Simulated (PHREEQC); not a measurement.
NH3 is added in steps, without added water, to 1 kg of water holding 0.095 mol/kgw HF, 0.012 mol/kgw NaF, 2.7e-06 mol/kgw H4SiO4 and 0.0013 mol/kgw HCl, at 65 °C. Oxygen is held at 0.21 atm. CO2 from the air is kept out. The run lets Quartz, Halite precipitate or redissolve, and no other solid.

Base run: PHREEQC, ion-association model, wateq4f.dat. Each further column changes one thing. The table gives pH.

| NH3 added (mol) | base | 0.06 mol/kgw H2SO4 added | diluted 5-fold with water | diluted 10-fold with water | no solid may form |
|---|---|---|---|---|---|
| 0 | 2.54 | 1.31 | 2.80 | 2.92 | 2.54 |
| 0.03 | 3.20 | 1.53 | 7.98 | 8.54 | 3.20 |
| 0.06 | 3.75 | 1.83 | 8.56 | 8.93 | 3.75 |
| 0.09 | 4.73 | 2.21 | 8.80 | 9.13 | 4.73 |
| 0.12 | 7.68 | … | 8.95 | 9.27 | 7.68 |
| 0.15 | 8.03 | 3.18 | 9.06 | 9.37 | 8.03 |
| 0.18 | 8.23 | … | 9.15 | 9.45 | 8.23 |
| 0.21 | 8.36 | 4.68 | 9.23 | 9.52 | 8.36 |
| 0.24 | 8.46 | 7.40 | 9.29 | 9.57 | 8.46 |
| 0.27 | 8.54 | … | 9.34 | 9.63 | 8.54 |
| 0.3 | 8.61 | … | 9.39 | 9.67 | 8.61 |

Fill in the missing entries.


- 0.12, 0.06 mol/kgw H2SO4 added: 2.68
- 0.18, 0.06 mol/kgw H2SO4 added: 3.70
- 0.27, 0.06 mol/kgw H2SO4 added: 7.75
- 0.3, 0.06 mol/kgw H2SO4 added: 7.95

wateq4f.dat counts part of the HF as a dimer, H2F2, which phreeqc.dat doesn't know; its constant is uncertain. Away from 25 °C the constants follow the database's enthalpies or fits; those with neither stay at their 25 °C values. SiF6-2 is the database's only silicon fluoride. Solids allowed in the column '0.06 mol/kgw H2SO4 added': Quartz, Halite, Mirabilite.
